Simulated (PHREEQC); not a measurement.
Part of a PHREEQC output (ion-association model, phreeqc.dat) (species under 1e-09 mol/kgw left out):

```
Initial solution 1.

-----------------------------Solution composition------------------------------

	Elements           Molality       Moles

	Cl                1.100e-03   1.100e-03
	F                 3.468e-02   3.468e-02
	K                 1.310e-02   1.310e-02
	N(-3)             5.600e-04   5.600e-04
	Si                2.800e-04   2.800e-04

----------------------------Description of solution----------------------------

                                       pH  =   2.938      Charge balance
                                       pe  =   4.000
    Specific Conductance (µS/cm,  25°C)  = 2037
                        Density (g/cm³)  =   0.99789
                               Volume (L)  =   1.00337
                        Activity of water  =   0.999
                 Ionic strength (mol/kgw)  =   1.522e-02
                       Mass of water (kg)  =   1.000e+00
                 Total alkalinity (eq/kg)  =  -2.212e-02
                       Temperature (°C)  =  25.00
                  Electrical balance (eq)  =  -6.072e-18
 Percent error, 100*(Cat-|An|)/(Cat+|An|)  =  -0.00
                               Iterations  =  11
                                  Total H  = 1.110357e+02
                                  Total O  = 5.550622e+01

----------------------------Distribution of species----------------------------

                                               Log       Log       Log    mole V
   Species          Molality    Activity  Molality  Activity     Gamma  cm³/mol

   H+              1.283e-03   1.154e-03    -2.892    -2.938    -0.046      0.00
   H2O             5.551e+01   9.992e-01     1.744    -0.000     0.000     18.07
Cl            1.100e-03
   Cl-             1.100e-03   9.700e-04    -2.959    -3.013    -0.055     18.16
F             3.468e-02
   HF              1.882e-02   1.889e-02    -1.725    -1.724     0.002     12.50
   F-              1.239e-02   1.091e-02    -1.907    -1.962    -0.055     -1.23
   HF2-            8.949e-04   7.908e-04    -3.048    -3.102    -0.054     22.15
   SiF6-2          2.800e-04   1.729e-04    -3.553    -3.762    -0.209     42.92
K             1.310e-02
   K+              1.310e-02   1.154e-02    -1.883    -1.938    -0.055      9.09
N(-3)         5.600e-04
   NH4+            5.600e-04   4.910e-04    -3.252    -3.309    -0.057     18.04
Si            2.800e-04
   SiF6-2          2.800e-04   1.729e-04    -3.553    -3.762    -0.209     42.92

------------------------------Saturation indices-------------------------------

  Phase               SI** log IAP   log K(298 K,   1 atm)

  Chalcedony       -6.87    -10.42   -3.55  SiO2
  H2(g)           -13.92    -17.03   -3.10  H2
  H2O(g)           -1.50     -0.00    1.50  H2O
  NH3(g)          -11.41     -9.62    1.80  NH3
  O2(g)           -55.44    -58.33   -2.89  O2
  Quartz           -6.44    -10.42   -3.98  SiO2
  SiO2(a)          -7.71    -10.42   -2.71  SiO2
  Sylvite          -5.85     -4.95    0.90  KCl

**For a gas, SI = log10(fugacity). Fugacity = pressure * phi / 1 atm.
  For ideal gases, phi = 1.
```

What share of the F does its main species hold, and what mean charge does dissolved F carry?

HF holds 54 % of the F; over all its species the charge per F is -0.40.

This is a speciation only: nothing precipitates in the calculation. SiF6-2 is the database's only silicon fluoride. Rows of some solids may be left out of the saturation table. The pe isn't typed and stays at its default of 4, so the indices of metals, sulfur and redox gases mean little. The printed conductance leaves out ions that have no diffusion coefficient in the database.
